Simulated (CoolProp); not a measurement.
The fluid at 408.62 K and 1.69 MPa is compressed adiabatically to 3.29 MPa with isentropic efficiency 1. The same conditions are run with several fluids, on thermodynamics alone (safety and materials aside).

Model: reference Helmholtz-energy equation of state of each fluid (sulfur dioxide: Gao 2016; propyne: Polt 1992; CHF3 (R23): Penoncello 2003; R142b: Lemmon 2006), in CoolProp. The equations of Platzer and Polt are older, rougher fits.

```csv
fluid,work (kJ/kg),final temperature (K),final density (kg/m³)
sulfur dioxide,33.8,468.0,61.3
propyne,51.3,445.9,42.2
CHF3 (R23),32.3,449.4,65.0
R142b,18.5,441.3,122
```
